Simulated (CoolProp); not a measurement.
The fluid at 243.61 K and 0.333 MPa flows at 25 m/s in a round tube of 2 mm bore and 1.5 µm roughness, fully developed (64/Re and Nu = 3.66 if laminar; Colebrook and Gnielinski if turbulent). The same conditions are run with several fluids, on thermodynamics alone (safety and materials aside).

The numbers come from the reference Helmholtz-energy equation of state of each fluid (R236FA: Pan 2012; R1234ze(E): Thol 2016; R11: Jacobsen 1992; ethylbenzene: Zhou 2012; n-pentane: Thol 2019) in CoolProp.

```csv
fluid,Reynolds number,Darcy friction factor,pressure drop (Pa/m),heat-transfer coefficient (W/(m² K)),mass flow (kg/h)
R236FA,123000,0.0208,4990000,39000,433
R1234ze(E),173000,0.0202,4180000,46500,374
R11,97500,0.0214,5340000,33200,452
ethylbenzene,34500,0.0248,3520000,23900,257
n-pentane,108000,0.0211,2220000,41300,190
```

Transport values come from each fluid's own correlations; those of R236FA, R1234ze(E), R11, ethylbenzene, n-pentane are estimates that may be off by 10 % or more.
